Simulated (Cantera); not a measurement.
Input: 1 mol Si, 4.8 mol N₂O, 48 mol N₂, 0.16 mol CO₂.

Method: chemical equilibrium by Gibbs-energy minimisation in Cantera with the NASA 1993 tables (ideal gas, pure condensed phases). Candidate condensed phases: C, Si, SiC, SiO₂, Si₂N₂O, Si₃N₄; 34 gas species. The tables hold silica as quartz up to 1696 K and as liquid above; real silica turns to tridymite and cristobalite and melts near 1996 K. Rates play no part.

What condenses at these points (T in K, P in Pa): (1748, 0.10); (1248, 2400); (1448, 130000); (1398, 42); (1848, 18000)?


```tsv
T (K)	P in Pa	condensed phases	Si condensed (%)
1748	0.10	gas only	0.0
1248	2400	SiO₂	100.0
1448	130000	SiO₂	100.0
1398	42	SiO₂	100.0
1848	18000	SiO₂	100.0
```
